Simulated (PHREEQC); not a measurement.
PHREEQC input (ion-association model, wateq4f.dat):

```
SOLUTION 1
  temp 89
  units mmol/kgw
  pH 7 charge
  Na 0.76
  Si 0.098
  K 0.38
  C(4) 0.092
END
```

Output (species under 1e-08 mol/kgw left out):

```
Initial solution 1.

-----------------------------Solution composition------------------------------

	Elements           Molality       Moles

	C(4)              9.200e-05   9.200e-05
	K                 3.800e-04   3.800e-04
	Na                7.600e-04   7.600e-04
	Si                9.800e-05   9.800e-05

----------------------------Description of solution----------------------------

                                       pH  =   9.414      Charge balance
                                       pe  =   4.000
                        Activity of water  =   1.000
                 Ionic strength (mol/kgw)  =   1.153e-03
                       Mass of water (kg)  =   1.000e+00
                 Total alkalinity (eq/kg)  =   1.140e-03
                       Total CO2 (mol/kg)  =   9.200e-05
                       Temperature (°C)  =  89.00
                  Electrical balance (eq)  =  -3.814e-12
 Percent error, 100*(Cat-|An|)/(Cat+|An|)  =  -0.00
                               Iterations  =   8
                                  Total H  = 1.110138e+02
                                  Total O  = 5.550785e+01

----------------------------Distribution of species----------------------------

                                               Log       Log       Log    mole V
   Species          Molality    Activity  Molality  Activity     Gamma  cm³/mol

   OH-             9.657e-04   9.243e-04    -3.015    -3.034    -0.019     (0)
   H2O             5.551e+01   1.000e+00     1.744    -0.000     0.000     18.65
C(4)          9.200e-05
   HCO3-           7.332e-05   7.024e-05    -4.135    -4.153    -0.019     (0)
   CO3-2           1.589e-05   1.338e-05    -4.799    -4.873    -0.075     (0)
   NaCO3-          2.690e-06   2.577e-06    -5.570    -5.589    -0.019     (0)
   CO2             6.406e-08   6.407e-08    -7.193    -7.193     0.000     (0)
   NaHCO3          2.863e-08   2.864e-08    -7.543    -7.543     0.000     (0)
K             3.800e-04
   K+              3.800e-04   3.637e-04    -3.420    -3.439    -0.019     (0)
Na            7.600e-04
   Na+             7.573e-04   7.251e-04    -3.121    -3.140    -0.019     (0)
   NaCO3-          2.690e-06   2.577e-06    -5.570    -5.589    -0.019     (0)
   NaHCO3          2.863e-08   2.864e-08    -7.543    -7.543     0.000     (0)
Si            9.800e-05
   H3SiO4-         6.330e-05   6.060e-05    -4.199    -4.218    -0.019     (0)
   H4SiO4          3.448e-05   3.449e-05    -4.462    -4.462     0.000     (0)
   H2SiO4-2        2.213e-07   1.864e-07    -6.655    -6.730    -0.075     (0)

------------------------------Saturation indices-------------------------------

  Phase               SI** log IAP   log K(362 K,   1 atm)

  Chalcedony       -1.52     -4.46   -2.94  SiO2
  CO2(g)           -5.25     -7.19   -1.94  CO2
  Cristobalite     -1.59     -4.46   -2.87  SiO2
  H2(g)           -26.83    -30.21   -3.38  H2
  H2O(g)           -0.15     -0.00    0.15  H2O
  Nahcolite        -7.23     -7.29   -0.07  NaHCO3
  Natron          -11.88    -11.15    0.73  Na2CO3:10H2O
  O2(g)           -11.85    -14.97   -3.11  O2
  Quartz           -1.26     -4.46   -3.20  SiO2
  Silicagel        -2.02     -4.46   -2.44  SiO2
  SiO2(a)          -2.18     -4.46   -2.28  SiO2
  Thermonatrite   -10.91    -11.15   -0.24  Na2CO3:H2O
  Trona           -15.32    -18.45   -3.13  NaHCO3:Na2CO3:2H2O

**For a gas, SI = log10(fugacity). Fugacity = pressure * phi / 1 atm.
  For ideal gases, phi = 1.
```

This is a speciation only: nothing precipitates in the calculation. Away from 25 °C the constants follow the database's enthalpies or fits; those with neither stay at their 25 °C values. Rows of some solids may be left out of the saturation table. The pe isn't typed and stays at its default of 4, so the indices of metals, sulfur and redox gases mean little. Solids whose constants lack an enthalpy keep their 25 °C log K in the table.
